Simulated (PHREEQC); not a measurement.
Part of a PHREEQC output (ion-association model, wateq4f.dat) (species under 1e-09 mol/kgw left out):

```
Initial solution 1.

-----------------------------Solution composition------------------------------

	Elements           Molality       Moles

	Cl                8.600e-03   8.600e-03
	Li                3.200e-03   3.200e-03
	Mn(2)             8.500e-02   8.500e-02
	S(6)              8.660e-02   8.660e-02

----------------------------Description of solution----------------------------

                                       pH  =   2.547      Charge balance
                                       pe  =   4.000
                        Activity of water  =   0.997
                 Ionic strength (mol/kgw)  =   1.979e-01
                       Mass of water (kg)  =   1.000e+00
                 Total alkalinity (eq/kg)  =  -8.600e-03
                       Temperature (°C)  =  25.00
                  Electrical balance (eq)  =   1.741e-13
 Percent error, 100*(Cat-|An|)/(Cat+|An|)  =   0.00
                               Iterations  =  13
                                  Total H  = 1.110210e+02
                                  Total O  = 5.585262e+01

----------------------------Distribution of species----------------------------

                                               Log       Log       Log    mole V
   Species          Molality    Activity  Molality  Activity     Gamma  cm³/mol

   H+              3.560e-03   2.841e-03    -2.449    -2.547    -0.098      0.00
   H2O             5.551e+01   9.974e-01     1.744    -0.001     0.000     18.07
Cl            8.600e-03
   Cl-             8.092e-03   5.767e-03    -2.092    -2.239    -0.147     (0)
   MnCl+           5.058e-04   3.740e-04    -3.296    -3.427    -0.131     (0)
   MnCl2           8.996e-07   9.415e-07    -6.046    -6.026     0.020     (0)
   MnCl3-          2.022e-09   1.495e-09    -8.694    -8.825    -0.131     (0)
Li            3.200e-03
   Li+             3.020e-03   2.286e-03    -2.520    -2.641    -0.121     (0)
   LiSO4-          1.797e-04   1.329e-04    -3.745    -3.876    -0.131     (0)
Mn(2)         8.500e-02
   Mn+2            4.847e-02   1.592e-02    -1.315    -1.798    -0.484     (0)
   MnSO4           3.602e-02   3.770e-02    -1.443    -1.424     0.020     (0)
   MnCl+           5.058e-04   3.740e-04    -3.296    -3.427    -0.131     (0)
   MnCl2           8.996e-07   9.415e-07    -6.046    -6.026     0.020     (0)
   MnCl3-          2.022e-09   1.495e-09    -8.694    -8.825    -0.131     (0)
S(6)          8.660e-02
   SO4-2           4.536e-02   1.332e-02    -1.343    -1.876    -0.532     (0)
   MnSO4           3.602e-02   3.770e-02    -1.443    -1.424     0.020     (0)
   HSO4-           5.040e-03   3.678e-03    -2.298    -2.434    -0.137     (0)
   LiSO4-          1.797e-04   1.329e-04    -3.745    -3.876    -0.131     (0)

------------------------------Saturation indices-------------------------------

  Phase               SI** log IAP   log K(298 K,   1 atm)

  Birnessite      -27.21     16.39   43.60  MnO2
  H2(g)           -13.09    -16.24   -3.15  H2
  H2O(g)           -1.51     -0.00    1.51  H2O
  Hausmannite     -38.06     22.97   61.03  Mn3O4
  Manganite       -15.50      9.84   25.34  MnOOH
  MnCl2:4H2O       -8.99     -6.28    2.71  MnCl2:4H2O
  MnSO4            -6.34     -3.67    2.67  MnSO4
  Nsutite         -26.18     16.39   42.56  MnO2
  O2(g)           -57.00    -59.90   -2.89  O2
  Pyrochroite     -11.91      3.29   15.20  Mn(OH)2
  Pyrolusite      -24.99     16.39   41.38  MnO2

**For a gas, SI = log10(fugacity). Fugacity = pressure * phi / 1 atm.
  For ideal gases, phi = 1.
```

Question: What share of the S does its main species hold, and what mean charge does dissolved S carry?

Answer: SO4-2 holds 52 % of the S; over all its species the charge per S is -1.11.

This is a speciation only: nothing precipitates in the calculation. Complexes and solids missing from the database can't appear. Rows of some solids may be left out of the saturation table. The pe isn't typed and stays at its default of 4, so the indices of metals, sulfur and redox gases mean little.
